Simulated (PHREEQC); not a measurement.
**Metal-bearing waste water: an equilibrium model**

A solution holds 0.0017 mol FeCl3 per kg of water, at 20 °C. Closed to the air; pH follows from the charge balance.

Equilibrium calculation in PHREEQC: ion-association model, phreeqc.dat.

Problem. Give the saturation index SI = log(IAP/K) of Hematite (Fe2O3), Goethite (FeOOH), before anything precipitates. Which could form?

Solution. Hematite +13.44; Goethite +5.73. Supersaturated: Hematite, Goethite. (pH 2.88.)
